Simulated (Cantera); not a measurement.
What does this Cantera script print?

```python
import numpy as np
import cantera as ct

gas = ct.Solution("gri30.yaml")
gas.TPX = 1548, 1400000, {'C2H6': 0.0051, 'O2': 0.0084, 'N2': 1, 'H2': 0.028}
reactor = ct.IdealGasConstPressureReactor(gas, energy="off", clone=False)
net = ct.ReactorNet([reactor])
net.rtol, net.atol = 1e-08, 1e-18
show = ['C2H6', 'O2', 'N2O', 'CO', 'NO', 'C2H2', 'CH4']
times = np.geomspace(2e-06, 2, 14)

steps = ct.SolutionArray(gas, extra=["t"])
rows = []
print(f"{'t/s':>10s}{'T/K':>9s}{'P/Pa':>11s}" + "".join(f"{s:>11s}" for s in show))
for t in times:
    while net.time < t:
        t_next = net.step()
        steps.append(gas.state, t=t_next)
    rows.append([np.interp(t, steps.t, y) for y in (steps.T, steps.P, *steps(*show).X.T)])
    print(f"{t:10.3e}{rows[-1][0]:9.1f}{rows[-1][1]:11.4g}" + "".join(f"{x:11.3e}" for x in rows[-1][2:]))
rate = np.gradient(steps.T, steps.t)
print("integrator steps:", len(steps.t))
if steps.T.max() > steps.T[0] + 200:
    print(f"time of steepest temperature rise: {steps.t[rate.argmax()]:.4e} s")
gas.TPX = 1548, 1400000, {'C2H6': 0.0051, 'O2': 0.0084, 'N2': 1, 'H2': 0.028}
gas.equilibrate("TP")
print(f"equilibrium (TP): T = {gas.T:.1f} K  " + "  ".join(f"{s} {gas[s].X[0]:.3e}" for s in show))
```

Result:

```
       t/s      T/K       P/Pa       C2H6         O2        N2O         CO         NO       C2H2        CH4
 2.000e-06   1548.0    1.4e+06  4.800e-03  8.054e-03  8.953e-11  9.096e-08  1.058e-12  2.312e-08  2.500e-05
 5.789e-06   1548.0    1.4e+06  4.146e-03  7.938e-03  1.361e-09  6.883e-06  1.075e-10  4.067e-06  1.820e-04
 1.675e-05   1548.0    1.4e+06  2.003e-03  7.308e-03  7.915e-09  1.966e-04  1.787e-09  1.076e-04  9.196e-04
 4.849e-05   1548.0    1.4e+06  1.242e-04  4.861e-03  2.969e-08  1.755e-03  2.262e-08  7.533e-04  2.007e-03
 1.403e-04   1548.0    1.4e+06  2.873e-05  2.447e-03  4.307e-08  3.464e-03  4.599e-08  1.138e-03  2.250e-03
 4.062e-04   1548.0    1.4e+06  1.442e-05  1.156e-03  3.898e-08  4.219e-03  4.579e-08  1.191e-03  2.257e-03
 1.176e-03   1548.0    1.4e+06  6.056e-06  4.772e-04  2.383e-08  4.541e-03  3.906e-08  1.181e-03  2.249e-03
 3.403e-03   1548.0    1.4e+06  2.097e-06  1.634e-04  7.637e-09  4.656e-03  3.104e-08  1.169e-03  2.254e-03
 9.848e-03   1548.0    1.4e+06  8.448e-07  3.720e-05  8.529e-10  4.682e-03  2.225e-08  1.163e-03  2.251e-03
 2.850e-02   1548.0    1.4e+06  5.941e-07  1.984e-06  3.133e-11  4.663e-03  1.142e-08  1.170e-03  2.223e-03
 8.249e-02   1548.0    1.4e+06  5.436e-07  6.938e-10  2.663e-13  4.602e-03  1.907e-09  1.200e-03  2.142e-03
 2.388e-01   1548.0    1.4e+06  4.616e-07  9.228e-14  2.457e-13  4.529e-03  7.358e-11  1.264e-03  1.955e-03
 6.910e-01   1548.0    1.4e+06  3.476e-07  8.609e-14  2.349e-13  4.601e-03  6.281e-11  1.339e-03  1.650e-03
 2.000e+00   1548.0    1.4e+06  2.636e-07  7.710e-14  2.241e-13  4.975e-03  6.241e-11  1.274e-03  1.399e-03
integrator steps: 1788
equilibrium (TP): T = 1548.0 K  C2H6 1.338e-16  O2 2.364e-14  N2O 1.412e-13  CO 9.149e-03  NO 5.684e-10  C2H2 5.092e-13  CH4 3.407e-08
```

Model: GRI-Mech 3.0 (53 species, 325 reactions), integrated in Cantera. The pressure lies above the range GRI-Mech 3.0 was tuned for (to about 10 atm).
